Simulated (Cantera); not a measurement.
Input (Python, Cantera) and output of one run.

```python
import numpy as np
import cantera as ct

gas_names = """
    C CCL CCL2 CCL3 CCL4 CH CHCL CHCL3 CH2 CH2CL2 CH3 CH3CL CH4 C2 C2CL2 C2CL4 C2CL6 C2H C2HCL
    C2H2,acetylene C2H2,vinylidene C2H3,vinyl C2H4 C2H5 C2H6 C3 C3H3,propargyl C3H4,allene C3H4,propyne
    C3H4,cyclo- C3H5,allyl C3H6,propylene C3H6,cyclo- C3H7,n-propyl C3H7,i-propyl C3H8 C4 C4H2
    C4H4,1,3-cyclo- C4H6,butadiene C4H6,2-butyne C4H6,cyclo- C4H8,1-butene C4H8,cis2-buten
    C4H8,tr2-butene C4H8,isobutene C4H8,cyclo- C4H9,n-butyl C4H9,i-butyl C4H9,s-butyl C4H9,t-butyl
    C4H10,isobutane C4H10,n-butane C5 C5H6,1,3cyclo- C5H8,cyclo- C5H10,1-pentene C5H10,cyclo-
    C5H11,pentyl C5H11,t-pentyl C5H12,n-pentane C5H12,i-pentane CH3C(CH3)2CH3 C6H2 C6H5,phenyl C6H6
    C6H10,cyclo- C6H12,1-hexene C6H12,cyclo- C6H13,n-hexyl C7H7,benzyl C7H8 C7H14,1-heptene
    C7H15,n-heptyl C7H16,n-heptane C8H8,styrene C8H10,ethylbenz C8H16,1-octene C8H17,n-octyl
    C8H18,isooctane C8H18,n-octane C9H19,n-nonyl C10H8,naphthale C10H21,n-decyl C12H9,o-bipheny
    C12H10,bipheny CL CL2 H HCL H2
""".split()
cond_names = """
    C(gr) C6H6(L) C7H8(L) C8H18(L),n-octa
""".split()


def load(file, names, dense=False):
    # The tables refer to 1 bar. Condensed volumes are neglected.
    table = {s.name: s for s in ct.Species.list_from_file(file)}
    out = []
    for n in names:
        d = dict(table[n].input_data)
        d["thermo"] = dict(d["thermo"], **{"reference-pressure": 1e5})
        if dense:
            d["equation-of-state"] = {"model": "constant-volume", "density": "1e6 g/cm^3"}
        out.append(ct.Species.from_dict(d))
    return out


gas = ct.Solution(thermo="ideal-gas", species=load("nasa_gas.yaml", gas_names))
cond = {s.name: ct.Solution(thermo="fixed-stoichiometry", species=[s], name=s.name)
        for s in load("nasa_condensed.yaml", cond_names, dense=True)}
atoms = {
    'CCl4': {'C': 1, 'CL': 4},
    'H2': {'H': 2},
}
top_T = {'C(gr)': 4500}  # K; cautious upper limits of use, not melting points


def equilibrate(T, P, feed):
    n = {}
    for name, mol in feed.items():
        for a, k in atoms[name].items():
            n[a] = n.get(a, 0.0) + k * mol
    gas.TPX = T, P, n
    mass = sum(n.values()) * gas.mean_molecular_weight
    gas.equilibrate("TP")
    valid = [c for c in cond.values() if c.min_temp <= T <= top_T.get(c.name, c.max_temp)]
    mix = ct.Mixture([(gas, mass / gas.mean_molecular_weight)] + [(c, 0.0) for c in valid])
    mix.T, mix.P = T, P
    mix.equilibrate("TP", solver="vcs", rtol=1e-11, max_steps=5000)
    return mix


results = []
feed = {'CCl4': 1, 'H2': 1.8}  # mol
P = 38  # Pa
for T in [1675, 1775, 1875, 1975, 2075, 2175, 2275]:
    mix = equilibrate(T, P, feed)
    results.append((T, P, feed, dict(zip(mix.species_names, mix.species_moles))))

top = {s: max(r[3][s] / sum(r[3][g] for g in gas_names) for r in results) for s in gas_names}
cols = sorted((s for s in top if top[s] > 0.0001), key=lambda s: -top[s])[:8]
seen = [c for c in cond_names if any(r[3].get(c, 0) > 1e-12 for r in results)]
print("log10 of partial pressures in bar; condensed amounts in mol")
print(f"{'T/K':>10s}" + "".join(f"{s[:9]:>10s}" for s in cols + seen))
for T, P, feed, n in results:
    ng = sum(n[g] for g in gas_names)
    print(f"{T:10.4g}" + "".join(f"{np.log10(max(n[s] / ng * P / 1e5, 1e-99)):10.3f}" for s in cols)
          + "".join(f"{n.get(c, 0):10.4g}" for c in seen))
```

It prints:

```
log10 of partial pressures in bar; condensed amounts in mol
       T/K       HCL        CL         H        H2 C2H2,acet       CL2     C(gr)
      1675    -3.468    -4.407    -7.039    -6.208   -10.444    -7.265         1
      1775    -3.478    -4.358    -6.311    -5.545    -9.391    -7.612         1
      1875    -3.502    -4.260    -5.730    -5.093    -8.592    -7.813    0.9999
      1975    -3.544    -4.136    -5.263    -4.798    -7.986    -7.923    0.9998
      2075    -3.611    -4.014    -4.878    -4.607    -7.513    -8.003    0.9992
      2175    -3.707    -3.907    -4.559    -4.495    -7.146    -8.086     0.998
      2275    -3.840    -3.824    -4.299    -4.456    -6.875    -8.189    0.9955
```

Cantera equilibrium calculation (NASA polynomials, part measured and part estimated; ideal gas, pure solids and liquids).
